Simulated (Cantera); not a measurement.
Input: 1 mol TiCl4, 12 mol NH3, held at 2123.15 K and 1.00 bar.

Cantera equilibrium calculation (NASA polynomials, part measured and part estimated; ideal gas, pure solids and liquids). Candidate condensed phases: NH4Cl, Ti, TiCl2, TiCl3, TiCl4, TiN; 17 gas species. The tables' values for TiCl2 are old estimates; treat these amounts as uncertain. TiN: taken at fixed stoichiometry. Rates play no part.

Base state: H2 0.630, N2 0.217, HCl 0.147, H 0.00285, TiCl3 0.00236, TiCl2 0.000911, Cl 0.000488, TiCl4 7.37e-5 (mole fractions); condensed: TiN(s).

Question: What changes in the equilibrium state with this change: NH3 from 12 to 17 mol?

Answer: 
| species | before | after |
|---|---|---|
| H2 | 0.630 | 0.661 |
| N2 | 0.217 | 0.226 |
| HCl | 0.147 | 0.108 |
| TiCl3 | 0.00236 | 0.000867 |
| TiCl4 | 7.37e-5 | 1.95e-5 |
| TiCl2 | 0.000911 | 0.000464 |
| Cl | 0.000488 | 0.000352 |
| TiN(s), mol | 0.914 | 0.952 |

Question: What changes in the equilibrium state with this change: NH3 from 12 to 15 mol?

Answer: 
| species | before | after |
|---|---|---|
| H2 | 0.630 | 0.651 |
| N2 | 0.217 | 0.223 |
| HCl | 0.147 | 0.121 |
| TiCl3 | 0.00236 | 0.00125 |
| TiCl4 | 7.37e-5 | 3.17e-5 |
| TiCl2 | 0.000911 | 0.000593 |
| Cl | 0.000488 | 0.000396 |
| TiN(s), mol | 0.914 | 0.941 |
